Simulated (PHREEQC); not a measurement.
1.5 g of hydrous ferric oxide (600 m²/g; 0.2 weak and 0.005 strong sites per Fe, Dzombak-Morel constants, diffuse double layer) in 1 kg of water with 0.05 mol/kgw of an inert sodium salt and 0.0086 mmol/kgw CuSO4, at 25 °C; the pH is set by adding NaOH or the inert anion's acid. Oxygen alone is held at its pressure in air (log pO2 = -0.68). The system is closed to CO2. Nothing may precipitate in this run.

Base run: PHREEQC, ion-association model, wateq4f.dat. Each further column changes one thing. The table gives S sorbed (%).

```json
[
 {"pH": "3", "base": "100.0", "no electrostatic term (-no_edl)": "0.4", "background salt from 0.05 to 0.005 mol/kgw": "100.0", "oxide from 1.5 to 7.5 g/kgw": "100.0", "0.0047 mol/kgw Na2HAsO4 added": "0.0"},
 {"pH": "3.38", "base": "99.9", "no electrostatic term (-no_edl)": "0.4", "background salt from 0.05 to 0.005 mol/kgw": "100.0", "oxide from 1.5 to 7.5 g/kgw": "100.0", "0.0047 mol/kgw Na2HAsO4 added": "0.0"},
 {"pH": "4.12", "base": "99.9", "no electrostatic term (-no_edl)": "0.4", "background salt from 0.05 to 0.005 mol/kgw": "100.0", "oxide from 1.5 to 7.5 g/kgw": "100.0", "0.0047 mol/kgw Na2HAsO4 added": "0.0"},
 {"pH": "4.5", "base": "99.8", "no electrostatic term (-no_edl)": "0.4", "background salt from 0.05 to 0.005 mol/kgw": "100.0", "oxide from 1.5 to 7.5 g/kgw": "100.0", "0.0047 mol/kgw Na2HAsO4 added": "0.0"},
 {"pH": "4.88", "base": "99.7", "no electrostatic term (-no_edl)": "0.4", "background salt from 0.05 to 0.005 mol/kgw": "100.0", "oxide from 1.5 to 7.5 g/kgw": "99.9", "0.0047 mol/kgw Na2HAsO4 added": "0.0"},
 {"pH": "5.62", "base": "97.9", "no electrostatic term (-no_edl)": "0.4", "background salt from 0.05 to 0.005 mol/kgw": "99.7", "oxide from 1.5 to 7.5 g/kgw": "99.6", "0.0047 mol/kgw Na2HAsO4 added": "0.0"},
 {"pH": "6", "base": "94.1", "no electrostatic term (-no_edl)": "0.4", "background salt from 0.05 to 0.005 mol/kgw": "98.8", "oxide from 1.5 to 7.5 g/kgw": "98.7", "0.0047 mol/kgw Na2HAsO4 added": "0.0"},
 {"pH": "6.38", "base": "82.6", "no electrostatic term (-no_edl)": "0.5", "background salt from 0.05 to 0.005 mol/kgw": "95.2", "oxide from 1.5 to 7.5 g/kgw": "95.9", "0.0047 mol/kgw Na2HAsO4 added": "0.0"},
 {"pH": "7.12", "base": "25.9", "no electrostatic term (-no_edl)": "0.6", "background salt from 0.05 to 0.005 mol/kgw": "48.3", "oxide from 1.5 to 7.5 g/kgw": "63.3", "0.0047 mol/kgw Na2HAsO4 added": "0.0"},
 {"pH": "7.5", "base": "7.6", "no electrostatic term (-no_edl)": "0.7", "background salt from 0.05 to 0.005 mol/kgw": "15.5", "oxide from 1.5 to 7.5 g/kgw": "28.7", "0.0047 mol/kgw Na2HAsO4 added": "0.0"},
 {"pH": "7.88", "base": "1.8", "no electrostatic term (-no_edl)": "0.7", "background salt from 0.05 to 0.005 mol/kgw": "3.4", "oxide from 1.5 to 7.5 g/kgw": "8.2", "0.0047 mol/kgw Na2HAsO4 added": "0.0"},
 {"pH": "8.62", "base": "0.1", "no electrostatic term (-no_edl)": "0.6", "background salt from 0.05 to 0.005 mol/kgw": "0.1", "oxide from 1.5 to 7.5 g/kgw": "0.5", "0.0047 mol/kgw Na2HAsO4 added": "0.0"},
 {"pH": "9", "base": "0.0", "no electrostatic term (-no_edl)": "0.4", "background salt from 0.05 to 0.005 mol/kgw": "0.0", "oxide from 1.5 to 7.5 g/kgw": "0.1", "0.0047 mol/kgw Na2HAsO4 added": "0.0"}
]
```

The database's constant for dissolved Cu(OH)2 is higher than later reviews accept. The oxide is taken as insoluble; below pH 4 it would dissolve. The database has no arsenate complexes of Cu.
